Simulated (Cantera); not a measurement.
What does this Cantera script print?

```python
import numpy as np
import cantera as ct

gas_names = """
    C CCL CCLF3 CCL2 CCL2F2 CCL3 CCL3F CCL4 CF CF2 CF3 CF4 CH CHCL CHCLF2 CHCL2F CHCL3 CHF3 CH2 CH2CLF
    CH2CL2 CH2F2 CH3 CH3CL CH3F CH4 C2 C2CL2 C2CL4 C2CL6 C2F2 C2F4 C2H C2HCL C2HF C2H2,acetylene
    C2H2,vinylidene C2H3,vinyl C2H4 C2H5 C2H6 C3 C3H3,propargyl C3H4,allene C3H4,propyne C3H4,cyclo-
    C3H5,allyl C3H6,propylene C3H6,cyclo- C3H7,n-propyl C3H7,i-propyl C3H8 C4 C4H2 C4H4,1,3-cyclo-
    C4H6,butadiene C4H6,2-butyne C4H6,cyclo- C4H8,1-butene C4H8,cis2-buten C4H8,tr2-butene
    C4H8,isobutene C4H8,cyclo- C4H9,n-butyl C4H9,i-butyl C4H9,s-butyl C4H9,t-butyl C4H10,isobutane
    C4H10,n-butane C5 C5H6,1,3cyclo- C5H8,cyclo- C5H10,1-pentene C5H10,cyclo- C5H11,pentyl
    C5H11,t-pentyl C5H12,n-pentane C5H12,i-pentane CH3C(CH3)2CH3 C6H2 C6H5,phenyl C6H6 C6H10,cyclo-
    C6H12,1-hexene C6H12,cyclo- C6H13,n-hexyl C7H7,benzyl C7H8 C7H14,1-heptene C7H15,n-heptyl
    C7H16,n-heptane C8H8,styrene C8H10,ethylbenz C8H16,1-octene C8H17,n-octyl C8H18,isooctane
    C8H18,n-octane C9H19,n-nonyl C10H8,naphthale C10H21,n-decyl C12H9,o-bipheny C12H10,bipheny CL CLF
    CLF3 CL2 F F2 H HCL HF H2 H2F2 H3F3 H4F4 H5F5 H6F6 H7F7
""".split()
cond_names = """
    C(gr) C6H6(L) C7H8(L) C8H18(L),n-octa
""".split()


def load(file, names, dense=False):
    # The tables refer to 1 bar. Condensed volumes are neglected.
    table = {s.name: s for s in ct.Species.list_from_file(file)}
    out = []
    for n in names:
        d = dict(table[n].input_data)
        d["thermo"] = dict(d["thermo"], **{"reference-pressure": 1e5})
        if dense:
            d["equation-of-state"] = {"model": "constant-volume", "density": "1e6 g/cm^3"}
        out.append(ct.Species.from_dict(d))
    return out


gas = ct.Solution(thermo="ideal-gas", species=load("nasa_gas.yaml", gas_names))
cond = {s.name: ct.Solution(thermo="fixed-stoichiometry", species=[s], name=s.name)
        for s in load("nasa_condensed.yaml", cond_names, dense=True)}
atoms = {
    'CCl4': {'C': 1, 'CL': 4},
    'F2': {'F': 2},
    'H2': {'H': 2},
}
top_T = {'C(gr)': 4500}  # K; cautious upper limits of use, not melting points


def equilibrate(T, P, feed):
    n = {}
    for name, mol in feed.items():
        for a, k in atoms[name].items():
            n[a] = n.get(a, 0.0) + k * mol
    gas.TPX = T, P, n
    mass = sum(n.values()) * gas.mean_molecular_weight
    gas.equilibrate("TP")
    valid = [c for c in cond.values() if c.min_temp <= T <= top_T.get(c.name, c.max_temp)]
    mix = ct.Mixture([(gas, mass / gas.mean_molecular_weight)] + [(c, 0.0) for c in valid])
    mix.T, mix.P = T, P
    mix.equilibrate("TP", solver="vcs", rtol=1e-11, max_steps=5000)
    return mix


results = []
T = 1925  # K
P = 10000  # Pa
for m in [0.43, 0.67, 1, 1.6, 2.5, 3.9, 6]:
    feed = {'CCl4': 1, 'F2': 0.42, 'H2': m}  # mol
    mix = equilibrate(T, P, feed)
    results.append((T, P, feed, dict(zip(mix.species_names, mix.species_moles))))

top = {s: max(r[3][s] / sum(r[3][g] for g in gas_names) for r in results) for s in gas_names}
cols = sorted((s for s in top if top[s] > 0.0001), key=lambda s: -top[s])[:9]
seen = [c for c in cond_names if any(r[3].get(c, 0) > 1e-12 for r in results)]
print("log10 of partial pressures in bar; condensed amounts in mol")
print(f"{'n(H2)':>10s}" + "".join(f"{s[:9]:>10s}" for s in cols + seen))
for T, P, feed, n in results:
    ng = sum(n[g] for g in gas_names)
    print(f"{feed['H2']:10.4g}" + "".join(f"{np.log10(max(n[s] / ng * P / 1e5, 1e-99)):10.3f}" for s in cols)
          + "".join(f"{n.get(c, 0):10.4g}" for c in seen))
```

It prints:

```
log10 of partial pressures in bar; condensed amounts in mol
     n(H2)       HCL        CL        H2        HF       CL2       CF4         H       CF2         F     C(gr)
      0.43    -2.343    -1.192    -8.588    -1.790    -1.861    -3.079    -7.314    -3.773    -4.039    0.9543
      0.67    -1.931    -1.237    -7.674    -1.719    -1.952    -4.622    -6.857    -4.544    -4.425     0.997
         1    -1.588    -1.320    -6.822    -1.729    -2.117    -6.366    -6.431    -5.416    -4.861    0.9995
       1.6    -1.300    -1.535    -5.816    -1.749    -2.547    -8.456    -5.928    -6.461    -5.384    0.9999
       2.5    -1.099    -2.914    -2.656    -1.770    -5.306   -14.863    -4.348    -9.665    -6.985    0.9999
       3.9    -1.202    -3.530    -1.630    -1.877    -6.537   -17.343    -3.835   -10.905    -7.605    0.9986
         6    -1.326    -3.783    -1.373    -2.002    -7.042   -18.356    -3.706   -11.411    -7.858    0.9966
```

Method: chemical equilibrium by Gibbs-energy minimisation in Cantera with the NASA 1993 tables (ideal gas, pure condensed phases). Gases not in the tables: C2F6 and larger saturated fluorocarbons.
